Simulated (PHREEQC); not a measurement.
Predominance of Fe at 25 °C: total Fe 0.002 mol/kgw, in an inert sodium salt; pH is set by adding NaOH or an inert acid, and the ionic strength runs from 0.11 to 0.25 mol/kgw over the map. No CO2 enters from the air. The second axis is pe, inside the stability field of water, with full redox equilibrium. Only these solids could form: Goethite, Magnetite.  Each point names the form that holds most of the Fe.

The numbers come from PHREEQC with the ion-association model, wateq4f.dat.

### Question
Which form predominates at each of these points? (1) pH 2, pe 3.5 (Eh 0.21 V); (2) pH 13, pe 5 (Eh 0.30 V); (3) pH 13, pe 2 (Eh 0.12 V); (4) pH 10, pe -8.5 (Eh -0.50 V); (5) pH 9, pe -5.5 (Eh -0.33 V); (6) pH 1, pe 2 (Eh 0.12 V).

### Answer
(1) Fe+2; (2) Goethite (solid); (3) Goethite (solid); (4) Magnetite (solid); (5) Magnetite (solid); (6) Fe+2.

Phases and species missing from the database can't appear, and slow reactions may keep a real system off this map.  Solid Fe(OH)2 and iron metal are not in the database.
